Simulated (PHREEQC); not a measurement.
PHREEQC input (ion-association model, phreeqc.dat):

```
SOLUTION 1
  temp 25
  units mmol/kgw
  pH 7 charge
  F 63.26
  N(-3) 0.74
  Si 2.42
  Cl 0.042
END
```

Output (species under 1e-12 mol/kgw left out):

```
Initial solution 1.

-----------------------------Solution composition------------------------------

	Elements           Molality       Moles

	Cl                4.200e-05   4.200e-05
	F                 6.326e-02   6.326e-02
	N(-3)             7.400e-04   7.400e-04
	Si                2.420e-03   2.420e-03

----------------------------Description of solution----------------------------

                                       pH  =   2.095      Charge balance
                                       pe  =   4.000
    Specific Conductance (µS/cm,  25°C)  = 3127
                        Density (g/cm³)  =   0.99771
                               Volume (L)  =   1.00364
                        Activity of water  =   0.999
                 Ionic strength (mol/kgw)  =   1.202e-02
                       Mass of water (kg)  =   1.000e+00
                 Total alkalinity (eq/kg)  =  -6.256e-02
                       Temperature (°C)  =  25.00
                  Electrical balance (eq)  =  -1.552e-12
 Percent error, 100*(Cat-|An|)/(Cat+|An|)  =  -0.00
                               Iterations  =  13
                                  Total H  = 1.110683e+02
                                  Total O  = 5.550622e+01

----------------------------Distribution of species----------------------------

                                               Log       Log       Log    mole V
   Species          Molality    Activity  Molality  Activity     Gamma  cm³/mol

   H+              8.858e-03   8.037e-03    -2.053    -2.095    -0.042      0.00
   OH-             1.410e-12   1.258e-12   -11.851   -11.900    -0.050     -4.02
   H2O             5.551e+01   9.990e-01     1.744    -0.000     0.000     18.07
Cl            4.200e-05
   Cl-             4.200e-05   3.750e-05    -4.377    -4.426    -0.049     18.15
F             6.326e-02
   HF              4.335e-02   4.347e-02    -1.363    -1.362     0.001     12.50
   F-              4.043e-03   3.606e-03    -2.393    -2.443    -0.050     -1.24
   SiF6-2          2.420e-03   1.564e-03    -2.616    -2.806    -0.190     42.87
   HF2-            6.727e-04   6.016e-04    -3.172    -3.221    -0.049     22.13
N(-3)         7.400e-04
   NH4+            7.400e-04   6.576e-04    -3.131    -3.182    -0.051     18.03
   NH3             4.650e-11   4.662e-11   -10.333   -10.331     0.001     24.42
Si            2.420e-03
   SiF6-2          2.420e-03   1.564e-03    -2.616    -2.806    -0.190     42.87
   H4SiO4          1.118e-10   1.121e-10    -9.952    -9.950     0.001     52.08

------------------------------Saturation indices-------------------------------

  Phase               SI** log IAP   log K(298 K,   1 atm)

  Chalcedony       -6.40     -9.95   -3.55  SiO2
  H2(g)           -12.24    -15.34   -3.10  H2
  H2O(g)           -1.50     -0.00    1.50  H2O
  NH3(g)          -12.13    -10.33    1.80  NH3
  O2(g)           -58.81    -61.70   -2.89  O2
  Quartz           -5.97     -9.95   -3.98  SiO2
  SiO2(a)          -7.24     -9.95   -2.71  SiO2

**For a gas, SI = log10(fugacity). Fugacity = pressure * phi / 1 atm.
  For ideal gases, phi = 1.
```

No solid was allowed to form. Species that the database lacks are ignored. SiF6-2 is the database's only silicon fluoride. Rows of some solids may be left out of the saturation table. The pe isn't typed and stays at its default of 4, so the indices of metals, sulfur and redox gases mean little. The printed conductance leaves out ions that have no diffusion coefficient in the database.
